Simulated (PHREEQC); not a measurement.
Part of a PHREEQC output (ion-association model, wateq4f.dat) (species under 1e-09 mol/kgw left out):

```
Initial solution 1.

-----------------------------Solution composition------------------------------

	Elements           Molality       Moles

	Cs                8.900e-04   8.900e-04
	F                 6.655e-01   6.655e-01
	N(-3)             1.820e-02   1.820e-02
	P                 3.000e-04   3.000e-04
	Si                9.100e-03   9.100e-03

----------------------------Description of solution----------------------------

                                       pH  =   1.743      Charge balance
                                       pe  =   4.000
                        Activity of water  =   0.992
                 Ionic strength (mol/kgw)  =   4.933e-02
                       Mass of water (kg)  =   1.000e+00
                 Total alkalinity (eq/kg)  =  -6.467e-01
                       Temperature (°C)  =  20.00
                  Electrical balance (eq)  =  -5.967e-16
 Percent error, 100*(Cat-|An|)/(Cat+|An|)  =  -0.00
                               Iterations  =  13
                                  Total H  = 1.116961e+02
                                  Total O  = 5.550742e+01

----------------------------Distribution of species----------------------------

                                               Log       Log       Log    mole V
   Species          Molality    Activity  Molality  Activity     Gamma  cm³/mol

   H+              2.114e-02   1.808e-02    -1.675    -1.743    -0.068      0.00
   H2O             5.551e+01   9.919e-01     1.744    -0.004     0.000     18.05
Cs            8.900e-04
   Cs+             8.900e-04   7.328e-04    -3.051    -3.135    -0.084     (0)
F             6.655e-01
   HF              2.340e-01   2.366e-01    -0.631    -0.626     0.005     (0)
   H2F2            1.724e-01   1.744e-01    -0.763    -0.759     0.005     (0)
   F-              1.172e-02   9.540e-03    -1.931    -2.020    -0.090     (0)
   HF2-            1.021e-02   8.306e-03    -1.991    -2.081    -0.090     (0)
   SiF6-2          9.100e-03   4.262e-03    -2.041    -2.370    -0.329     (0)
N(-3)         1.820e-02
   NH4+            1.820e-02   1.498e-02    -1.740    -1.824    -0.084     (0)
P             3.000e-04
   H3PO4           2.019e-04   2.042e-04    -3.695    -3.690     0.005     (0)
   H2PO4-          9.812e-05   8.150e-05    -4.008    -4.089    -0.081     (0)
Si            9.100e-03
   SiF6-2          9.100e-03   4.262e-03    -2.041    -2.370    -0.329     (0)

------------------------------Saturation indices-------------------------------

  Phase               SI** log IAP   log K(293 K,   1 atm)

  Chalcedony      -10.06    -13.67   -3.61  SiO2
  Cristobalite    -10.01    -13.67   -3.66  SiO2
  H2(g)           -11.49    -14.61   -3.13  H2
  H2O(g)           -1.65     -0.00    1.64  H2O
  NH3(g)          -11.35     -9.48    1.87  NH3
  O2(g)           -61.95    -64.80   -2.85  O2
  Quartz           -9.61    -13.67   -4.06  SiO2
  Silicagel       -10.59    -13.67   -3.07  SiO2
  SiO2(a)         -10.91    -13.67   -2.75  SiO2

**For a gas, SI = log10(fugacity). Fugacity = pressure * phi / 1 atm.
  For ideal gases, phi = 1.
```

Question: What share of the F does its main species hold, and what mean charge does dissolved F carry?

Answer: H2F2 holds 52 % of the F; over all its species the charge per F is -0.06.

Precipitation was switched off in this run. wateq4f.dat counts part of the HF as a dimer, H2F2, which phreeqc.dat doesn't know; its constant is uncertain. H3PO4, which wateq4f.dat lacks, is added to it with the constant of phreeqc.dat. SiF6-2 is the database's only silicon fluoride. Rows of some solids may be left out of the saturation table. The pe isn't typed and stays at its default of 4, so the indices of metals, sulfur and redox gases mean little.
